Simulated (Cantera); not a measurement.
Reactions in the system N-Nb-O

Source: NASA polynomial tables (part measured, part estimated), evaluated in Cantera. Values are per mole of reaction as written; species without (g) are pure solids or liquids, kept so even where they would boil at 1 bar. NbO: taken at fixed stoichiometry.

N2(g) + NbO2(g) → N2O(g) + NbO

```csv
T (K),ΔH° (kJ),ΔS° (J/K),ΔG° (kJ),log10 K
300,-138.0,-198.4,-78.5,13.67
1473,-118.7,-175.3,139.5,-4.95
1498,-118.1,-174.9,143.9,-5.02
1523,-117.5,-174.5,148.3,-5.09
1548,-116.9,-174.1,152.7,-5.15
1573,-116.3,-173.8,157.0,-5.21
1598,-115.7,-173.4,161.3,-5.27
1623,-115.1,-173.0,165.7,-5.33
1648,-114.5,-172.6,170.0,-5.39
1673,-113.9,-172.2,174.3,-5.44
1698,-113.2,-171.9,178.6,-5.49
```
